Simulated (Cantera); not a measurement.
Predominance diagram of Ca at 1875 K against the partial pressures of O₂ and Br₂ (log10, bar). Standard-state values (1 bar) from the NASA 1993 polynomials, evaluated with Cantera. Candidates: Ca(l), CaBr₂(l), CaO(s). Only these pure phases compete in this equilibrium. Not in the tables: oxide halides.

```
log p(Br₂) \ log p(O₂)
        columns: -11, -10.2, -9.3, -8.5, -7.6, -6.8, -5.9, -5.1, -4.2, -3.4, -2.5, -1.7, -0.8, 0
      0  A A A A A A A A A A A A A A
     -1  A A A A A A A A A A A A A B
     -2  A A A A A A A A A A A B B B
     -3  A A A A A A A A A B B B B B
     -4  A A A A A A B B B B B B B B
     -5  A A A A B B B B B B B B B B
     -6  A A B B B B B B B B B B B B
     -7  B B B B B B B B B B B B B B
     -8  B B B B B B B B B B B B B B
     -9  B B B B B B B B B B B B B B
    -10  B B B B B B B B B B B B B B
    -11  B B B B B B B B B B B B B B
    -12  B B B B B B B B B B B B B B
    -13  B B B B B B B B B B B B B B
```

A: CaBr₂(l); B: CaO(s).
